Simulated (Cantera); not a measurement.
A Cantera script and its output.

```python
import numpy as np
import cantera as ct

gas = ct.Solution("gri30.yaml")
gas.TPX = 1923, 1400000, {'CH4': 1.8, 'H2O': 3.3}
reactor = ct.IdealGasConstPressureReactor(gas, energy="off", clone=False)
net = ct.ReactorNet([reactor])
net.rtol, net.atol = 1e-08, 1e-18
show = ['CH4', 'H2O', 'O2', 'CH2O', 'H2', 'CH3', 'H2O2']
times = np.geomspace(0.0002, 100, 15)

steps = ct.SolutionArray(gas, extra=["t"])
rows = []
print(f"{'t/s':>10s}{'T/K':>9s}{'P/Pa':>11s}" + "".join(f"{s:>11s}" for s in show))
for t in times:
    while net.time < t:
        t_next = net.step()
        steps.append(gas.state, t=t_next)
    rows.append([np.interp(t, steps.t, y) for y in (steps.T, steps.P, *steps(*show).X.T)])
    print(f"{t:10.3e}{rows[-1][0]:9.1f}{rows[-1][1]:11.4g}" + "".join(f"{x:11.3e}" for x in rows[-1][2:]))
rate = np.gradient(steps.T, steps.t)
print("integrator steps:", len(steps.t))
if steps.T.max() > steps.T[0] + 200:
    print(f"time of steepest temperature rise: {steps.t[rate.argmax()]:.4e} s")
gas.TPX = 1923, 1400000, {'CH4': 1.8, 'H2O': 3.3}
gas.equilibrate("TP")
print(f"equilibrium (TP): T = {gas.T:.1f} K  " + "  ".join(f"{s} {gas[s].X[0]:.3e}" for s in show))
```

Output:

```
       t/s      T/K       P/Pa        CH4        H2O         O2       CH2O         H2        CH3       H2O2
 2.000e-04   1923.0    1.4e+06  1.060e-01  5.139e-01  2.621e-09  2.694e-05  2.832e-01  9.144e-04  1.751e-10
 5.106e-04   1923.0    1.4e+06  6.226e-02  4.703e-01  1.646e-09  1.355e-05  3.496e-01  5.201e-04  1.361e-10
 1.304e-03   1923.0    1.4e+06  4.208e-02  4.164e-01  1.078e-09  7.317e-06  4.067e-01  3.375e-04  9.794e-11
 3.328e-03   1923.0    1.4e+06  3.535e-02  3.463e-01  6.391e-10  4.219e-06  4.658e-01  2.643e-04  5.904e-11
 8.498e-03   1923.0    1.4e+06  2.814e-02  2.700e-01  3.531e-10  2.328e-06  5.293e-01  1.959e-04  3.122e-11
 2.170e-02   1923.0    1.4e+06  1.769e-02  2.077e-01  2.025e-10  1.339e-06  5.839e-01  1.167e-04  1.666e-11
 5.539e-02   1923.0    1.4e+06  6.757e-03  1.726e-01  1.367e-10  8.922e-07  6.183e-01  4.326e-05  1.083e-11
 1.414e-01   1923.0    1.4e+06  7.247e-04  1.618e-01  1.176e-10  7.261e-07  6.309e-01  4.593e-06  9.332e-12
 3.611e-01   1923.0    1.4e+06  7.016e-06  1.608e-01  1.163e-10  7.078e-07  6.321e-01  4.452e-08  9.245e-12
 9.218e-01   1923.0    1.4e+06  4.571e-06  1.608e-01  1.163e-10  7.077e-07  6.321e-01  2.901e-08  9.245e-12
 2.354e+00   1923.0    1.4e+06  4.571e-06  1.608e-01  1.163e-10  7.077e-07  6.321e-01  2.901e-08  9.245e-12
 6.009e+00   1923.0    1.4e+06  4.571e-06  1.608e-01  1.163e-10  7.077e-07  6.321e-01  2.901e-08  9.245e-12
 1.534e+01   1923.0    1.4e+06  4.571e-06  1.608e-01  1.163e-10  7.077e-07  6.321e-01  2.901e-08  9.245e-12
 3.917e+01   1923.0    1.4e+06  4.571e-06  1.608e-01  1.163e-10  7.077e-07  6.321e-01  2.901e-08  9.245e-12
 1.000e+02   1923.0    1.4e+06  4.571e-06  1.608e-01  1.163e-10  7.077e-07  6.321e-01  2.901e-08  9.245e-12
integrator steps: 2208
equilibrium (TP): T = 1923.0 K  CH4 5.004e-06  H2O 1.608e-01  O2 1.163e-10  CH2O 7.077e-07  H2 6.321e-01  CH3 3.175e-08  H2O2 9.245e-12
```

Computed with Cantera and GRI-Mech 3.0 (53 species, 325 reactions). The pressure lies above the range GRI-Mech 3.0 was tuned for (to about 10 atm).
